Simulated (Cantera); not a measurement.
Input (Python, Cantera):

```python
import numpy as np
import cantera as ct

gas = ct.Solution("gri30.yaml")
gas.TPX = 300, 110000, {'C2H6': 1, 'O2': 5.47, 'N2': 21.9}
inlet = ct.Reservoir(gas, clone=True)
gas.equilibrate("HP")  # start burning
reactor = ct.IdealGasConstPressureReactor(gas, energy="on", clone=False)
exhaust = ct.Reservoir(gas, clone=True)
tau = [0.2, 0.058, 0.016, 0.0046, 0.0013, 0.00036, 0.0001, 2.8e-05, 8e-06][0]
for a, b in ((inlet, reactor), (reactor, exhaust)):
    ct.MassFlowController(a, b, mdot=lambda t: reactor.mass / tau)
net = ct.ReactorNet([reactor])
show = ['C2H6', 'O2', 'HCN', 'NO', 'H2', 'C2H2', 'NO2']

rows = []
print(f"{'tau/s':>10s}{'T/K':>9s}" + "".join(f"{s:>11s}" for s in show))
for tau in [0.2, 0.058, 0.016, 0.0046, 0.0013, 0.00036, 0.0001, 2.8e-05, 8e-06]:
    net.initial_time = 0.0
    net.advance(30 * tau)
    before = gas.X
    net.advance(40 * tau)
    drift = np.max(np.abs(gas.X - before) / (gas.X + 1e-9))
    rows.append([gas.T, *gas[show].X, drift])
    print(f"{tau:10.3e}{gas.T:9.1f}" + "".join(f"{x:11.3e}" for x in gas[show].X))
```

Output:

```
     tau/s      T/K       C2H6         O2        HCN         NO         H2       C2H2        NO2
 2.000e-01   1711.0  1.039e-06  6.815e-02  2.970e-09  1.550e-05  7.707e-05  1.736e-06  3.464e-08
 5.800e-02   1704.9  2.394e-06  6.822e-02  4.464e-09  1.304e-05  1.664e-04  2.479e-06  2.704e-08
 1.600e-02   1692.5  5.630e-06  6.848e-02  6.742e-09  9.731e-06  3.604e-04  3.182e-06  1.663e-08
 4.600e-03   1669.1  1.324e-05  6.921e-02  1.299e-08  7.210e-06  7.169e-04  3.644e-06  9.733e-09
 1.300e-03   1623.5  3.493e-05  7.117e-02  3.274e-08  5.427e-06  1.331e-03  4.033e-06  6.004e-09
 3.600e-04   1513.8  1.555e-04  7.850e-02  9.148e-08  2.151e-06  2.475e-03  7.298e-06  2.892e-09
 1.000e-04    300.0  3.525e-02  1.928e-01  3.867e-21  1.129e-20  1.743e-16  1.669e-18  5.102e-20
 2.800e-05    300.0  3.525e-02  1.928e-01 -2.700e-25 -7.883e-25 -1.217e-20 -1.165e-22 -3.562e-24
 8.000e-06    300.0  3.525e-02  1.928e-01 -1.705e-26 -4.980e-26 -7.686e-22 -7.361e-24 -2.250e-25
```

Cantera simulation using GRI-Mech 3.0 (53 species, 325 reactions); the numbers are that mechanism's predictions, not measurements.
